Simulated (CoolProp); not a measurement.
A simple Rankine cycle with acetone: condensing at 291.15 K, boiler at 0.838 MPa, turbine inlet 423 K, turbine efficiency 0.7, pump efficiency 0.7, no recuperator. Each further row changes one setting.

Values from CoolProp's reference Helmholtz-energy equation of state, Lemmon 2006. It is a short technical equation, of lower accuracy than the large ones.

```
case                             thermal efficiency (%)  net work (kJ/kg)  heat in (kJ/kg)  turbine exit temperature (K)  volume ratio over the turbine
-------------------------------  ----------------------  ----------------  ---------------  ----------------------------  -----------------------------
as stated                                          16.7                 ?              699                         321.2                           33.1
turbine inlet 443 K                                17.0                 ?                ?                         343.3                           32.7
condensing temperature 283.15 K                    17.7               127              716                         312.9                              ?
boiler pressure 0.587 MPa                          15.5               111                ?                         334.7                              ?
turbine efficiency 0.6                                ?                 ?              699                         333.1                           34.4
```

Q: Complete the blanks.

A: 
- as stated, net work (kJ/kg): 117
- turbine inlet 443 K, net work (kJ/kg): 126
- turbine inlet 443 K, heat in (kJ/kg): 739
- condensing temperature 283.15 K, volume ratio over the turbine: 47.1
- boiler pressure 0.587 MPa, heat in (kJ/kg): 712
- boiler pressure 0.587 MPa, volume ratio over the turbine: 22.8
- turbine efficiency 0.6, thermal efficiency (%): 14.3
- turbine efficiency 0.6, net work (kJ/kg): 99.7
